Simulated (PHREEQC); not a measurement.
Model water analysis in mg/L, 5 °C, pH 5.64, pe 10.9:

| constituent | mg/L |
|---|---|
| Na | 8.13 |
| K | 0.223 |
| Ca | 6.58 |
| Mg | 0.708 |
| Cl | 11.5 |
| S(6) as SO4 | 2.11 |
| Alkalinity as HCO3 | 22.7 |
| Pb | 0.017 |
| Sr | 1.93 |

Cl is adjusted to close the charge balance.
Valence states are taken as typed.

Equilibrium calculation in PHREEQC: ion-association model, phreeqc.dat.

```json
[
 {"quantity": "CO2 (mol/kgw)", "before": "0.00271", "after": "0.00376"},
 {"quantity": "HCO3- (mol/kgw)", "before": "0.000374", "after": "0.000375"},
 {"quantity": "CaHCO3+ (mol/kgw)", "before": "4.23e-7", "after": "4.24e-7"},
 {"quantity": "CaSO4 (mol/kgw)", "before": "4.01e-7", "after": "4.01e-7"},
 {"quantity": "MgHCO3+ (mol/kgw)", "before": "1.06e-7", "after": "1.06e-7"},
 {"quantity": "NaHCO3 (mol/kgw)", "before": "7.83e-8", "after": "7.84e-8"},
 {"quantity": "SI of Cerussite (PbCO3)", "before": "-2.25", "after": "-2.38"},
 {"quantity": "SI of Celestite (SrSO4)", "before": "-2.89", "after": "-2.89"}
]
```

### Question
What was changed between the two runs?
A) Sr from 1.93 to 5.79 mg/L
B) pH from 5.64 to 5.5 at the same alkalinity
C) all concentrations times 2 at the same typed pH

### Answer
B, pH from 5.64 to 5.5 at the same alkalinity

This is a speciation only: nothing precipitates in the calculation. Constants without temperature data keep their 25 °C values here.
